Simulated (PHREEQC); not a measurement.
Part of a PHREEQC output (ion-association model, phreeqc.dat) (species under 1e-09 mol/kgw left out):

```
Initial solution 1.

-----------------------------Solution composition------------------------------

	Elements           Molality       Moles

	C(4)              3.386e-02   3.386e-02  Equilibrium with CO2(g)
	F                 1.600e-02   1.600e-02
	N(-3)             1.000e-03   1.000e-03
	Si                9.300e-06   9.300e-06

----------------------------Description of solution----------------------------

                                       pH  =   2.602      Charge balance
                                       pe  =   4.000
    Specific Conductance (µS/cm,  25°C)  = 1140
                        Density (g/cm³)  =   0.99754
                               Volume (L)  =   1.00430
                        Activity of water  =   0.999
                 Ionic strength (mol/kgw)  =   3.664e-03
                       Mass of water (kg)  =   1.000e+00
                 Total alkalinity (eq/kg)  =  -1.500e-02
                       Total CO2 (mol/kg)  =   3.386e-02
                       Temperature (°C)  =  25.00
                  Electrical balance (eq)  =  -1.913e-17
 Percent error, 100*(Cat-|An|)/(Cat+|An|)  =  -0.00
                               Iterations  =  13
                                  Total H  = 1.110314e+02
                                  Total O  = 5.557394e+01

----------------------------Distribution of species----------------------------

                                               Log       Log       Log    mole V
   Species          Molality    Activity  Molality  Activity     Gamma  cm³/mol

   H+              2.655e-03   2.499e-03    -2.576    -2.602    -0.026      0.00
   H2O             5.551e+01   9.991e-01     1.744    -0.000     0.000     18.07
C(4)          3.386e-02
   CO2             3.381e-02   3.384e-02    -1.471    -1.471     0.000     34.43
   (CO2)2          2.100e-05   2.102e-05    -4.678    -4.677     0.000     68.87
   HCO3-           6.415e-06   6.017e-06    -5.193    -5.221    -0.028     24.72
F             1.600e-02
   HF              1.215e-02   1.216e-02    -1.915    -1.915     0.000     12.50
   F-              3.468e-03   3.245e-03    -2.460    -2.489    -0.029     -1.29
   HF2-            1.617e-04   1.514e-04    -3.791    -3.820    -0.029     22.09
   SiF6-2          9.300e-06   7.181e-06    -5.032    -5.144    -0.112     42.68
N(-3)         1.000e-03
   NH4+            1.000e-03   9.345e-04    -3.000    -3.029    -0.029     17.99
Si            9.300e-06
   SiF6-2          9.300e-06   7.181e-06    -5.032    -5.144    -0.112     42.68

------------------------------Saturation indices-------------------------------

  Phase               SI** log IAP   log K(298 K,   1 atm)

  Chalcedony       -6.43     -9.98   -3.55  SiO2
  CO2(g)           -0.00     -1.47   -1.47  CO2	 Pressure   1.0 atm, phi 0.994
  H2(g)           -13.25    -16.35   -3.10  H2
  H2O(g)           -1.50     -0.00    1.50  H2O
  NH3(g)          -11.47     -9.67    1.80  NH3
  O2(g)           -56.78    -59.67   -2.89  O2
  Quartz           -6.00     -9.98   -3.98  SiO2
  SiO2(a)          -7.27     -9.98   -2.71  SiO2

**For a gas, SI = log10(fugacity). Fugacity = pressure * phi / 1 atm.
  For ideal gases, phi = 1.
```

**Question.** What share of the F does its main species hold, and what mean charge does dissolved F carry?

**Answer.** HF holds 76 % of the F; over all its species the charge per F is -0.23.

Precipitation was switched off in this run. SiF6-2 is the database's only silicon fluoride. Rows of some solids may be left out of the saturation table. The pe isn't typed and stays at its default of 4, so the indices of metals, sulfur and redox gases mean little. The printed conductance leaves out ions that have no diffusion coefficient in the database.
